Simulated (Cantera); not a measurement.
Feed: 1 mol Ti(OiPr)₄, 2.7 mol NH₃, 99 mol N₂, equilibrated at 1.80 mbar.

Equilibrium computed with Cantera from the NASA thermochemical tables; the gas is ideal and each condensed phase is pure. Candidate condensed phases: C, C₆H₆, C₇H₈, C₈H₁₈, H₂O, Ti, TiC, TiN, TiO, TiO₂, Ti₂O₃, Ti₃O₅, Ti₄O₇; 139 gas species. The feed counts by its element totals alone. TiN, TiC: taken at fixed stoichiometry. Condensed phases not in the tables: solid solutions among these carbides, nitrides and lower oxides. Kinetics and transport are ignored.

x: gas mole fraction; n: condensed amount in mol.

```
T (°C)   x N₂   x H₂    x CO  x H  n C(graphite)  n TiN(s)  n TiC(s)
------  -----  -----  ------  ---  -------------  --------  --------
1077    0.819  0.148  0.0328  [?]           7.99      1.00         0
1127    0.819  0.148  0.0328  [?]           7.98      1.00         0
1177    0.820  0.147  0.0327  [?]           6.97         0      1.00
1227    0.820  0.147  0.0327  [?]           6.95         0      1.00
1277    0.819  0.147  0.0327  [?]           6.93         0      1.00
1327    0.819  0.147  0.0327  [?]           6.91         0      1.00
1377    0.819  0.146  0.0327  [?]           6.88         0      1.00
1427    0.819  0.146  0.0327  [?]           6.84         0      1.00
1477    0.818  0.145  0.0326  [?]           6.79         0      1.00
```

Task: Complete the blanks.

Result: 
- 1077, x H: 2.16e-5
- 1127, x H: 4.41e-5
- 1177, x H: 8.56e-5
- 1227, x H: 0.000159
- 1277, x H: 0.000285
- 1327, x H: 0.000491
- 1377, x H: 0.000820
- 1427, x H: 0.00133
- 1477, x H: 0.00209
